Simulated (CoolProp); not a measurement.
A single-stage vapour-compression cycle with the fluid: evaporating at 204.15 K (dew point), condensing at 242.15 K (bubble point), superheat 8 K, subcooling 0 K, compressor efficiency 0.8, no pressure losses. The same conditions are run with several fluids, on thermodynamics alone (safety and materials aside).

The numbers come from the reference Helmholtz-energy equation of state of each fluid (C3F8 (R218): Lemmon 2006; carbonyl sulfide: Lemmon 2006; R115: Lemmon 2016; R1234yf: Lemmon 2022; chlorine: Thol 2021; CH3F (R41): Lemmon 2006) in CoolProp.

```csv
fluid,cooling COP,pressure ratio,discharge temperature (K),refrigerating effect (kJ/kg),volumetric capacity (kJ/m³)
C3F8 (R218),3.51,7.31,250.8,85.2,165
carbonyl sulfide,3.59,5.90,331.8,281,374
R115,3.64,6.78,260.9,106,199
R1234yf,3.69,7.95,270.5,162,125
chlorine,3.46,7.21,379.2,274,177
CH3F (R41),3.46,4.80,324.2,402,1350
```
